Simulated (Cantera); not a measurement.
Charge: 1 mol C2H6, 0.074 mol O2, 29 mol N2, equilibrated at 330 Torr.

Cantera equilibrium calculation (NASA polynomials, part measured and part estimated; ideal gas, pure solids and liquids). Candidate condensed phases: C, C6H6, C7H8, C8H18, H2O; 136 gas species. The numbers say what is thermodynamically allowed, not how fast it happens.

x: gas mole fraction; n: condensed amount in mol.

```csv
T (°C),x N2,x H2,x HCN,x H,x CO,x HNC,n C(graphite)
1275,0.902,0.0931,0.000425,1.42e-5,0.00460,8.35e-6,1.84
1350,0.902,0.0929,0.000682,3.18e-5,0.00460,1.66e-5,1.83
1425,0.902,0.0927,[?],[?],0.00460,[?],1.82
1500,0.901,0.0924,0.00155,0.000130,0.00460,5.53e-5,1.80
1575,0.901,0.0920,0.00222,0.000242,0.00460,9.36e-5,1.78
1650,0.900,0.0914,0.00309,0.000429,0.00460,0.000152,1.75
1725,0.900,0.0906,[?],[?],0.00460,[?],1.71
1800,0.899,0.0896,0.00552,0.00119,0.00460,0.000356,1.66
1875,0.897,0.0883,0.00714,0.00187,0.00460,0.000521,1.59
1950,0.896,0.0866,0.00904,0.00284,0.00460,0.000739,1.52
2025,0.894,0.0845,0.0112,0.00420,0.00459,0.00102,1.43
2100,0.892,0.0820,0.0137,0.00603,0.00459,0.00137,1.33
2175,0.889,0.0789,0.0164,0.00843,0.00458,0.00181,1.21
```

Question: Some entries are withheld; supply them.

Answer: 
- 1425, x HCN: 0.00105
- 1425, x H: 6.64e-5
- 1425, x HNC: 3.12e-5
- 1725, x HCN: 0.00418
- 1725, x H: 0.000728
- 1725, x HNC: 0.000237
